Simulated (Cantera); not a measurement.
Input: 1 mol C2H4, 0.042 mol O2, 41 mol N2, equilibrated at 2423 K and 0.113 Torr.

Method: chemical equilibrium by Gibbs-energy minimisation in Cantera with the NASA 1993 tables (ideal gas, pure condensed phases). Candidate condensed phases: C, C6H6, C7H8, C8H18, H2O; 136 gas species. Equilibrium is a limit: real reactors are often held back by kinetics, nucleation or transport.

Base state: N2 0.907, H 0.0794, CN 0.00414, HCN 0.00303, H2 0.00301, CO 0.00187, C3 0.000961, C 0.000372 (mole fractions); condensed: C(graphite).

What changes in the equilibrium state with this change: O2 from 0.042 to 0.079 mol?


| species | before | after |
|---|---|---|
| N2 | 0.907 | 0.905 |
| H | 0.0794 | 0.0793 |
| CN | 0.00414 | 0.00414 |
| CO | 0.00187 | 0.00350 |
| C2H2 (acetylene) | 2.33e-5 | 2.32e-5 |
| H2 | 0.00301 | 0.00300 |
| HNC | 0.000324 | 0.000323 |
| HCN | 0.00303 | 0.00302 |
| C2N2 | 4.37e-5 | 4.36e-5 |
| C(graphite), mol | 1.41 | 1.34 |

What changes in the equilibrium state with this change: C2H4 replaced by acetone?


```
species             before     after
----------------  --------  --------
N2                   0.907     0.852
H                   0.0794     0.109
CO                 0.00187    0.0226
H2                 0.00301   0.00570
C2H2 (acetylene)   2.33e-5   4.41e-5
C2H                3.73e-5   5.13e-5
HNC               0.000324  0.000432
HCN                0.00303   0.00405
C(graphite), mol      1.41      1.33
```
The feed counts by its element totals alone.

What changes in the equilibrium state with this change: N2 from 41 to 12 mol?


| species | before | after |
|---|---|---|
| N2 | 0.907 | 0.756 |
| H | 0.0794 | 0.205 |
| H2 | 0.00301 | 0.0201 |
| C2H2 (acetylene) | 2.33e-5 | 0.000156 |
| CO | 0.00187 | 0.00533 |
| C(graphite), mol | 1.41 | 1.67 |
